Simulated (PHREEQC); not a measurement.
Predominance of Mn at 10 °C: total Mn 5e-08 mol/kgw, in an inert sodium salt; pH is set by adding NaOH or an inert acid, and the ionic strength runs from 0.10 to 0.56 mol/kgw over the map. No CO2 enters from the air. The second axis is log10 of total C(4) in mol/kgw; Mn is present as Mn(2), closed to oxygen. The run lets Rhodochrosite, Pyrochroite precipitate or redissolve, and no other solid.  Each point names the form that holds most of the Mn.

Model: ion-association model, wateq4f.dat, run in PHREEQC.

```
log total C(4) | pH from 1 to 13 in steps of 1
    -1 | aaaaaadbbbbbc
 -1.42 | aaaaaaabbbbbc
 -1.83 | aaaaaaaabbbbc
 -2.25 | aaaaaaaabbbbc
 -2.67 | aaaaaaaabbbbc
 -3.08 | aaaaaaaaabbcc
  -3.5 | aaaaaaaaabbcc
 -3.92 | aaaaaaaaaabcc
 -4.33 | aaaaaaaaaaacc
 -4.75 | aaaaaaaaaaacc
 -5.17 | aaaaaaaaaaacc
 -5.58 | aaaaaaaaaaacc
    -6 | aaaaaaaaaaacc
```

Key: a = Mn+2, b = MnCO3 (aq), c = Mn(OH)3-, d = MnHCO3+.

Phases and species missing from the database can't appear, and slow reactions may keep a real system off this map. At this temperature some constants are extrapolated from 25 °C, and those without enthalpy data are left unchanged.
